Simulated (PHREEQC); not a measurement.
Model water analysis in mg/L, 70 °C, pH 2.16, pe 8.4:

```tsv
constituent	mg/L
Na	33.7
K	137
Ca	21.6
Mg	13.2
Cl	45.3
S(6) as SO4	938
Ba	2.75
Zn	2.13
O(0) (dissolved oxygen)	0.107
Li	0.0202
Cd	1.6
Sr	0.829
```

Valence states are taken as typed.

The numbers come from PHREEQC with the ion-association model, wateq4f.dat.

Each row changes one thing in this solution. This is a speciation only: nothing precipitates in the calculation.

| case | ionic strength (mol/kgw) | HSO4- (mol/kgw) | SO4-2 (mol/kgw) | Ca+2 (mol/kgw) | Mg+2 (mol/kgw) | Zn+2 (mol/kgw) | SI of Celestite (SrSO4) | SI of Gypsum (CaSO4:2H2O) |
|---|---|---|---|---|---|---|---|---|
| as made | 0.0190 | 0.00531 | 0.00393 | 0.000387 | 0.000301 | 2.30e-5 | -1.21 | -1.62 |
| S(6) from 938 to 2810 mg/L | 0.0422 | 0.0152 | 0.0132 | 0.000288 | 0.000194 | 1.66e-5 | -0.99 | -1.40 |
| all concentrations times 2 at the same typed pH | 0.0341 | 0.00991 | 0.00819 | 0.000670 | 0.000481 | 3.90e-5 | -0.78 | -1.19 |

Some of these states are supersaturated (in Barite, for instance). Constants without temperature data keep their 25 °C values here.
